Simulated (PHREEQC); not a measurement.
Consider water at 25 °C with 0.1 mol/kgw MgCl2, 0.0041 mol/kgw NaHCO3 and 3.8e-05 mol/kgw MgSO4. Closed to the air; pH follows from the charge balance.

The numbers come from PHREEQC with the ion-association model, wateq4f.dat.

**Question.** Give the saturation index SI = log(IAP/K) of Brucite (Mg(OH)2), Halite (NaCl), before anything precipitates. Which could form?

**Answer.** Brucite -3.22; Halite -4.98. All of them are undersaturated. (pH 7.57.)
